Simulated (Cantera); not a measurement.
What does this Cantera script print?

```python
import numpy as np
import cantera as ct

gas_names = """
    C CF CF2 CF3 CF4 CH CHF3 CH2 CH2F2 CH3 CH3F CH4 C2 C2F2 C2F4 C2H C2HF C2H2,acetylene C2H2,vinylidene
    C2H3,vinyl C2H4 C2H5 C2H6 C3 C3H3,propargyl C3H4,allene C3H4,propyne C3H4,cyclo- C3H5,allyl
    C3H6,propylene C3H6,cyclo- C3H7,n-propyl C3H7,i-propyl C3H8 C4 C4H2 C4H4,1,3-cyclo- C4H6,butadiene
    C4H6,2-butyne C4H6,cyclo- C4H8,1-butene C4H8,cis2-buten C4H8,tr2-butene C4H8,isobutene C4H8,cyclo-
    C4H9,n-butyl C4H9,i-butyl C4H9,s-butyl C4H9,t-butyl C4H10,isobutane C4H10,n-butane C5 C5H6,1,3cyclo-
    C5H8,cyclo- C5H10,1-pentene C5H10,cyclo- C5H11,pentyl C5H11,t-pentyl C5H12,n-pentane C5H12,i-pentane
    CH3C(CH3)2CH3 C6H2 C6H5,phenyl C6H6 C6H10,cyclo- C6H12,1-hexene C6H12,cyclo- C6H13,n-hexyl
    C7H7,benzyl C7H8 C7H14,1-heptene C7H15,n-heptyl C7H16,n-heptane C8H8,styrene C8H10,ethylbenz
    C8H16,1-octene C8H17,n-octyl C8H18,isooctane C8H18,n-octane C9H19,n-nonyl C10H8,naphthale
    C10H21,n-decyl C12H9,o-bipheny C12H10,bipheny F F2 H HF H2 H2F2 H3F3 H4F4 H5F5 H6F6 H7F7
""".split()
cond_names = """
    C(gr) C6H6(L) C7H8(L) C8H18(L),n-octa
""".split()


def load(file, names, dense=False):
    # The tables refer to 1 bar. Condensed volumes are neglected.
    table = {s.name: s for s in ct.Species.list_from_file(file)}
    out = []
    for n in names:
        d = dict(table[n].input_data)
        d["thermo"] = dict(d["thermo"], **{"reference-pressure": 1e5})
        if dense:
            d["equation-of-state"] = {"model": "constant-volume", "density": "1e6 g/cm^3"}
        out.append(ct.Species.from_dict(d))
    return out


gas = ct.Solution(thermo="ideal-gas", species=load("nasa_gas.yaml", gas_names))
cond = {s.name: ct.Solution(thermo="fixed-stoichiometry", species=[s], name=s.name)
        for s in load("nasa_condensed.yaml", cond_names, dense=True)}
atoms = {
    'CH2F2': {'C': 1, 'H': 2, 'F': 2},
    'H2': {'H': 2},
}
top_T = {'C(gr)': 4500}  # K; cautious upper limits of use, not melting points


def equilibrate(T, P, feed):
    n = {}
    for name, mol in feed.items():
        for a, k in atoms[name].items():
            n[a] = n.get(a, 0.0) + k * mol
    gas.TPX = T, P, n
    mass = sum(n.values()) * gas.mean_molecular_weight
    gas.equilibrate("TP")
    valid = [c for c in cond.values() if c.min_temp <= T <= top_T.get(c.name, c.max_temp)]
    mix = ct.Mixture([(gas, mass / gas.mean_molecular_weight)] + [(c, 0.0) for c in valid])
    mix.T, mix.P = T, P
    mix.equilibrate("TP", solver="vcs", rtol=1e-11, max_steps=5000)
    return mix


results = []
feed = {'CH2F2': 1, 'H2': 5.7}  # mol
P = 22  # Pa
for T in [1725, 1825, 1925, 2025, 2125, 2225, 2325]:
    mix = equilibrate(T, P, feed)
    results.append((T, P, feed, dict(zip(mix.species_names, mix.species_moles))))

top = {s: max(r[3][s] / sum(r[3][g] for g in gas_names) for r in results) for s in gas_names}
cols = sorted((s for s in top if top[s] > 0.001), key=lambda s: -top[s])[:7]
seen = [c for c in cond_names if any(r[3].get(c, 0) > 1e-12 for r in results)]
print("log10 of partial pressures in bar; condensed amounts in mol")
print(f"{'T/K':>10s}" + "".join(f"{s[:9]:>10s}" for s in cols + seen))
for T, P, feed, n in results:
    ng = sum(n[g] for g in gas_names)
    print(f"{T:10.4g}" + "".join(f"{np.log10(max(n[s] / ng * P / 1e5, 1e-99)):10.3f}" for s in cols)
          + "".join(f"{n.get(c, 0):10.4g}" for c in seen))
```

It prints:

```
log10 of partial pressures in bar; condensed amounts in mol
       T/K        H2         H        HF C2H2,acet     C(gr)
      1725    -3.794    -5.628    -4.245    -7.829     0.999
      1825    -3.801    -5.257    -4.249    -7.469    0.9976
      1925    -3.817    -4.928    -4.255    -7.156     0.995
      2025    -3.846    -4.638    -4.266    -6.889    0.9904
      2125    -3.896    -4.388    -4.286    -6.672    0.9833
      2225    -3.979    -4.178    -4.314    -6.512    0.9733
      2325    -4.108    -4.013    -4.352    -6.419    0.9591
```

These are equilibrium values from Cantera (NASA tables, ideal gas, pure condensed phases), not measurements of a reactor.
